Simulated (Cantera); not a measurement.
A Cantera script and what it prints.

```python
import numpy as np
import cantera as ct

gas_names = """
    O
""".split()
cond_names = """
    NbO(s) NbO(L) Nb(cr) Nb(L)
""".split()


# ... load() reads the species with a 1 bar reference pressure and builds the phases ...
species = {s.name: s for s in load("nasa_gas.yaml", gas_names) + load("nasa_condensed.yaml", cond_names)}
# Each term lists the table entries of one substance; the one whose range holds T is used.
reactions = {
    'NbO = O(g) + Nb':
        [(-1, ['NbO(s)', 'NbO(L)']), (1, ['O']), (1, ['Nb(cr)', 'Nb(L)'])],
}


def pick(names, T):
    return next(species[n] for n in names if species[n].thermo.min_temp <= T <= species[n].thermo.max_temp)


results = []
for label, terms in reactions.items():
    print(label)
    print("     T/K   dH/kJ  dS/(J/K)   dG/kJ   log10 K")
    for T in [1325, 1475, 1625, 1775, 1925, 2075, 2225, 2375, 2525]:
        used = [(nu, pick(names, T)) for nu, names in terms]
        dH = sum(nu * s.thermo.h(T) for nu, s in used) / 1e6
        dS = sum(nu * s.thermo.s(T) for nu, s in used) / 1e3
        dG = dH - T * dS / 1e3
        logK = -dG * 1e6 / (ct.gas_constant * T * np.log(10))
        results.append((label, T, dH, dS, dG, logK, [s.name for _, s in used]))
        print(f"{T:8g} {dH:8.1f} {dS:8.1f} {dG:8.1f} {logK:8.2f}")
```

Output:

```
NbO = O(g) + Nb
     T/K   dH/kJ  dS/(J/K)   dG/kJ   log10 K
    1325    667.9    151.8    466.8   -18.40
    1475    667.2    151.2    444.1   -15.73
    1625    666.4    150.7    421.4   -13.55
    1775    665.5    150.2    398.9   -11.74
    1925    664.6    149.7    376.4   -10.21
    2075    663.6    149.2    353.9    -8.91
    2225    577.3    110.2    332.2    -7.80
    2375    576.4    109.8    315.7    -6.94
    2525    575.8    109.5    299.2    -6.19
```

Cantera with NASA thermochemical tables; ideal gases at 1 bar, condensed phases pure. NbO: taken at fixed stoichiometry. Condensed species are held in their standard states even where they would react or evaporate.
